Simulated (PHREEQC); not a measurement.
**Acid rinse or clean with buffer: speciation**

Solution A (0.042 mol H2SO4, 0.0028 mol CaCl2 and 0.00022 mol CuCl2 per kg of water) is mixed with solution B (0.23 mol NaH2PO4, 0.008 mol Na2HPO4 and 0.0021 mol KCl per kg of water) at 20 °C; shares are by mass of water, 1 kg in all. Oxygen is held at 0.21 atm. No CO2 enters from the air. Nothing may precipitate in this run.

Model: ion-association model, wateq4f.dat, run in PHREEQC.

| share of solution B | pH | H2PO4- (mol/kgw) | Cu+2 (mol/kgw) | HSO4- (mol/kgw) | Ca+2 (mol/kgw) |
|---|---|---|---|---|---|
| 0 | 1.33 | 0 | 0.000150 | 0.0278 | 0.00178 |
| 0.1 | 1.52 | 0.00555 | 0.000130 | 0.0206 | 0.00153 |
| 0.2 | 1.76 | 0.0164 | 0.000113 | 0.0134 | 0.00129 |
| 0.3 | 2.00 | 0.0345 | 0.000101 | 0.00772 | 0.00107 |
| 0.4 | 2.23 | 0.0589 | 9.08e-5 | 0.00414 | 0.000863 |
| 0.5 | 2.45 | 0.0870 | 8.08e-5 | 0.00212 | 0.000678 |
| 0.6 | 2.67 | 0.117 | 6.92e-5 | 0.00101 | 0.000511 |
| 0.7 | 2.92 | 0.148 | 5.55e-5 | 0.000416 | 0.000362 |
| 0.8 | 3.27 | 0.180 | 3.94e-5 | 0.000123 | 0.000228 |
| 0.9 | 4.12 | 0.212 | 2.08e-5 | 8.38e-6 | 0.000107 |
| 1 | 5.29 | 0.230 | 0 | 0 | 0 |

Species that the database lacks are ignored. H3PO4, which wateq4f.dat lacks, is added to it with the constant of phreeqc.dat. The database has no phosphate complexes of Cu.
